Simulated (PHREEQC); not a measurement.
Model water analysis in mg/kgw, 25 °C, pH 2.49, pe 9.7: Na 13.4; K 3.7; Ca 70.5; Mg 21; Cl 19.6; S(6) as SO4 561; N(5) as NO3 0.0635; Ba 0.232; Zn 10.3; Sr 1.33; Al 0.0227.

Valence states are taken as typed.

All values are PHREEQC results (ion-association model, wateq4f.dat), not measurements.

```
Item                           Value
--------------------  --------------
ionic strength        0.0154 mol/kgw
total alkalinity        -4.53 meq/kg
charge-balance error          -7.8 %
```

```
species  molality  activity   log γ
-------  --------  --------  ------
SO4-2     0.00419   0.00258  -0.211
H+        0.00360   0.00324  -0.046
Ca+2      0.00133  0.000823  -0.208
HSO4-    0.000918  0.000812  -0.054
Mg+2     0.000627  0.000392  -0.204
Na+      0.000575  0.000509  -0.053
Cl-      0.000553  0.000487  -0.055
CaSO4    0.000422  0.000423   0.002
MgSO4    0.000236  0.000237   0.002
Zn+2     0.000113   7.09e-5  -0.204
K+        9.29e-5   8.19e-5  -0.055
ZnSO4     4.27e-5   4.29e-5   0.002
```

No solid was allowed to form. Examples of supersaturated solids here: Barite. Others may be too.
